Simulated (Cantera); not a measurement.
# TiN + H2 (sublimation and decomposition of ceramics)

A closed system holds: 1 mol TiN, 2.4 mol H2, held at 1702 °C.

Equilibrium computed with Cantera from the NASA thermochemical tables; the gas is ideal and each condensed phase is pure. Candidate condensed phases: Ti, TiN; 10 gas species. TiN: taken at fixed stoichiometry. Rates play no part.

| P (Pa) | log p H2 | log p H | log p Ti | log p N2 | log p N | log p NH3 | n TiN(s) |
|---|---|---|---|---|---|---|---|
| 1 | -5.27 | -5.50 | -6.00 | -6.30 | -12.36 | -15.74 | 0.656 |
| 5.60 | -4.34 | -5.04 | -6.00 | -6.30 | -12.36 | -14.35 | 0.952 |
| 32 | -3.53 | -4.63 | -6.00 | -6.30 | -12.36 | -13.13 | 0.992 |
| 180 | -2.76 | -4.24 | -6.00 | -6.30 | -12.36 | -11.97 | 0.999 |
| 1000 | -2.01 | -3.87 | -6.00 | -6.30 | -12.36 | -10.84 | 1.000 |
| 5600 | -1.25 | -3.49 | -6.00 | -6.30 | -12.36 | -9.71 | 1.000 |
| 32000 | -0.50 | -3.11 | -6.00 | -6.31 | -12.36 | -8.57 | 1.000 |
| 180000 | 0.25 | -2.74 | -6.00 | -6.31 | <-11 | -7.45 | 1.000 |
| 1000000 | 1.00 | -2.36 | -5.94 | -6.43 | <-11 | -6.39 | 1.00 |
log p: log10 of the partial pressure in bar; n: condensed amount in mol.

From 1.00e-5 bar to 10.0 bar the condensed part is TiN(s). The main Ti-bearing gas is Ti throughout.
